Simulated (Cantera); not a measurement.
## Reactions in the system Cl-O-Ti

Cantera with NASA thermochemical tables; ideal gases at 1 bar, condensed phases pure. Values are per mole of reaction as written; species without (g) are pure solids or liquids, kept so even where they would boil at 1 bar.

O(g) + TiCl2 ⇌ TiOCl2(g)

```tsv
T (K)	ΔH° (kJ)	ΔS° (J/K)	ΔG° (kJ)	log10 K
473	-282.6	63.7	-312.8	34.54
573	-284.6	59.9	-318.9	29.07
673	-286.7	56.6	-324.8	25.20
773	-288.8	53.6	-330.3	22.32
873	-291.0	50.9	-335.5	20.07
973	-293.4	48.3	-340.4	18.28
```

5 TiO(g) + 6 Cl(g) ⇌ Ti3O5 + 2 TiCl3

```json
[
 {"T (K)": "473", "ΔH° (kJ)": "-4876.8", "ΔS° (J/K)": "-1687.7", "ΔG° (kJ)": "-4078.5", "log10 K": "450.39"},
 {"T (K)": "573", "ΔH° (kJ)": "-4869.5", "ΔS° (J/K)": "-1673.7", "ΔG° (kJ)": "-3910.4", "log10 K": "356.47"},
 {"T (K)": "673", "ΔH° (kJ)": "-4861.8", "ΔS° (J/K)": "-1661.4", "ΔG° (kJ)": "-3743.7", "log10 K": "290.56"},
 {"T (K)": "773", "ΔH° (kJ)": "-4853.7", "ΔS° (J/K)": "-1650.1", "ΔG° (kJ)": "-3578.1", "log10 K": "241.78"},
 {"T (K)": "873", "ΔH° (kJ)": "-4844.8", "ΔS° (J/K)": "-1639.4", "ΔG° (kJ)": "-3413.7", "log10 K": "204.25"},
 {"T (K)": "973", "ΔH° (kJ)": "-4835.3", "ΔS° (J/K)": "-1629.0", "ΔG° (kJ)": "-3250.2", "log10 K": "174.48"}
]
```
